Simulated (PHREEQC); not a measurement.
Dissolve 0.26 mol Cu(NO3)2 and 0.002 mol FeCl3 per kg of water at 25 °C. Closed to the air; pH follows from the charge balance.

Computed with PHREEQC (ion-association model, phreeqc.dat).

### Question
Give the saturation index SI = log(IAP/K) of Fe(OH)3(a) (Fe(OH)3), Hematite (Fe2O3), Goethite (FeOOH), before anything precipitates. Which could form?

### Answer
Fe(OH)3(a) -0.53; Hematite +12.74; Goethite +5.37. Supersaturated: Hematite, Goethite. (pH 2.93.)

The ionic strength is past about 0.7 mol/kgw, beyond the range of this activity model, so the values are rough.
